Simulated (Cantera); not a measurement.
An isothermal, constant-pressure homogeneous reactor starts with 1.18 % CH2O, 0.852 % O2, 98.0 % N2, equivalence ratio 1.4, at 975 K and 0.680 bar.

Cantera simulation using GRI-Mech 3.0 (53 species, 325 reactions); the numbers are that mechanism's predictions, not measurements. Below about 1000 K GRI-Mech 3.0 lacks low-temperature oxidation paths.

x: mole fraction; the columns are a selection and need not sum to one.

```tsv
t (s)	x CH2O	x O2	x H2O2	x NO	x N2O
0.000300	0.0118	0.00852	8.71e-9	<1e-12	<1e-12
0.000754	0.0118	0.00852	5.50e-8	<1e-12	<1e-12
0.00189	0.0118	0.00852	3.50e-7	<1e-12	<1e-12
0.00475	0.0118	0.00852	2.43e-6	<1e-12	<1e-12
0.0119	0.0117	0.00848	2.76e-5	<1e-12	2.54e-12
0.0300	0.0106	0.00782	0.000479	<1e-12	4.44e-11
0.0754	0.000832	0.00377	0.00115	<1e-12	3.36e-10
0.189	2.62e-10	___	1.43e-10	7.58e-8	___
0.475	5.33e-11	2.47e-7	1.53e-11	7.54e-8	3.75e-9
1.19	1.88e-11	___	2.89e-12	7.38e-8	___
3.00	8.78e-12	4.90e-9	<1e-12	6.95e-8	1.38e-9
```

Task: Fill in the missing entries.

Result: 
- 0.189, x O2: 6.16e-6
- 0.189, x N2O: 9.87e-9
- 1.19, x O2: 3.02e-8
- 1.19, x N2O: 2.05e-9
